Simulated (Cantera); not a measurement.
What does this Cantera script print?

```python
import numpy as np
import cantera as ct

gas_names = """
    H2O2
""".split()
cond_names = """
    Mg(cr) Mg(L) MgO2H2(s)
""".split()


# ... load() reads the species with a 1 bar reference pressure and builds the phases ...
species = {s.name: s for s in load("nasa_gas.yaml", gas_names) + load("nasa_condensed.yaml", cond_names)}
# Each term lists the table entries of one substance; the one whose range holds T is used.
reactions = {
    'H2O2(g) + Mg = Mg(OH)2':
        [(-1, ['H2O2']), (-1, ['Mg(cr)', 'Mg(L)']), (1, ['MgO2H2(s)'])],
}


def pick(names, T):
    return next(species[n] for n in names if species[n].thermo.min_temp <= T <= species[n].thermo.max_temp)


results = []
for label, terms in reactions.items():
    print(label)
    print("     T/K   dH/kJ  dS/(J/K)   dG/kJ   log10 K")
    for T in [375, 400, 425, 450, 475, 500, 525]:
        used = [(nu, pick(names, T)) for nu, names in terms]
        dH = sum(nu * s.thermo.h(T) for nu, s in used) / 1e6
        dS = sum(nu * s.thermo.s(T) for nu, s in used) / 1e3
        dG = dH - T * dS / 1e3
        logK = -dG * 1e6 / (ct.gas_constant * T * np.log(10))
        results.append((label, T, dH, dS, dG, logK, [s.name for _, s in used]))
        print(f"{T:8g} {dH:8.1f} {dS:8.1f} {dG:8.1f} {logK:8.2f}")
```

Output:

```
H2O2(g) + Mg = Mg(OH)2
     T/K   dH/kJ  dS/(J/K)   dG/kJ   log10 K
     375   -787.3   -200.6   -712.1    99.18
     400   -786.8   -199.4   -707.1    92.33
     425   -786.4   -198.3   -702.1    86.29
     450   -785.8   -197.1   -697.1    80.92
     475   -785.3   -195.9   -692.2    76.12
     500   -784.7   -194.8   -687.4    71.81
     525   -784.2   -193.7   -682.5    67.90
```

Source: NASA polynomial tables (part measured, part estimated), evaluated in Cantera. Condensed species are held in their standard states even where they would react or evaporate.
